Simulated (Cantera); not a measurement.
**Adiabatic ignition**

An adiabatic, constant-pressure homogeneous reactor starts with C₃H₈ : O₂ : N₂ = 1 : 2.94 : 11.1 (molar parts), at 1575 K and 3750 Torr.

Model: GRI-Mech 3.0 (53 species, 325 reactions), integrated in Cantera. GRI-Mech 3.0 was tuned for natural gas; its chemistry of propane as a main component is partial and can be far from experiment.

| t (s) | T (K) | x C₃H₈ | x O₂ | x H₂O₂ | x HCO | x CH₂O | x C₂H |
|---|---|---|---|---|---|---|---|
| 5.00e-6 | 1564 | 0.0535 | 0.189 | 2.89e-5 | 2.94e-6 | 0.00251 | 3.97e-10 |
| 1.39e-5 | 1715 | 0.0105 | 0.140 | 0.000107 | 0.000107 | 0.00832 | 3.54e-7 |
| 3.87e-5 | 2794 | <1e-12 | 0.000296 | 6.41e-8 | 8.20e-7 | 2.25e-8 | <1e-12 |
| 0.000108 | 2812 | <1e-12 | 0.000217 | 5.24e-8 | 7.31e-7 | 2.39e-8 | <1e-12 |
| 0.000300 | 2811 | <1e-12 | 0.000211 | 5.15e-8 | 7.27e-7 | 2.40e-8 | <1e-12 |
| 0.000834 | 2810 | <1e-12 | 0.000208 | 5.09e-8 | 7.26e-7 | 2.40e-8 | <1e-12 |
| 0.00232 | 2809 | <1e-12 | 0.000207 | 5.07e-8 | 7.26e-7 | 2.40e-8 | <1e-12 |
| 0.00646 | 2809 | <1e-12 | 0.000207 | 5.07e-8 | 7.26e-7 | 2.40e-8 | <1e-12 |
| 0.0180 | 2809 | <1e-12 | 0.000207 | 5.07e-8 | 7.26e-7 | 2.40e-8 | <1e-12 |
| 0.0500 | 2809 | <1e-12 | 0.000207 | 5.07e-8 | 7.26e-7 | 2.40e-8 | <1e-12 |
| 0.139 | 2809 | <1e-12 | 0.000207 | 5.07e-8 | 7.26e-7 | 2.40e-8 | <1e-12 |
| 0.387 | 2809 | <1e-12 | 0.000207 | 5.07e-8 | 7.26e-7 | 2.40e-8 | <1e-12 |
| 1.08 | 2809 | <1e-12 | 0.000207 | 5.07e-8 | 7.26e-7 | 2.40e-8 | <1e-12 |
| 3.00 | 2809 | <1e-12 | 0.000207 | 5.07e-8 | 7.26e-7 | 2.40e-8 | <1e-12 |
x: mole fraction; the columns are a selection and need not sum to one.

```yaml
time_of_steepest_temperature_rise: 16.6 µs
temperature at 3.00 s: 2809 K
equilibrium_temperature: 2809 K
x(C₃H₈) at 3.00 s: <1e-12 (gas-phase equilibrium <1e-12)
x(O₂) at 3.00 s: 0.000207 (gas-phase equilibrium 0.000207)
x(H₂O₂) at 3.00 s: 5.07e-8 (gas-phase equilibrium 5.07e-8)
```
